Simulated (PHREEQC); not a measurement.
Predominance of Mn at 25 °C: total Mn 2e-05 mol/kgw, in an inert sodium salt; pH is set by adding NaOH or an inert acid, and the ionic strength runs from 0.0011 to 0.14 mol/kgw over the map. No CO2 enters from the air. The second axis is pe, inside the stability field of water, with full redox equilibrium. The run lets Pyrochroite, Pyrolusite, Manganite, Hausmannite, Bixbyite precipitate or redissolve, and no other solid.  Each point names the form that holds most of the Mn.

The numbers come from PHREEQC with the ion-association model, wateq4f.dat.

Task: Which form predominates at each of these points? (1) pH 13, pe -11.5 (Eh -0.68 V); (2) pH 9, pe -5.5 (Eh -0.33 V); (3) pH 11, pe 2 (Eh 0.12 V); (4) pH 13, pe -10 (Eh -0.59 V).

Result: (1) Pyrochroite (solid); (2) Mn+2; (3) Hausmannite (solid); (4) Pyrochroite (solid).

Phases and species missing from the database can't appear, and slow reactions may keep a real system off this map.
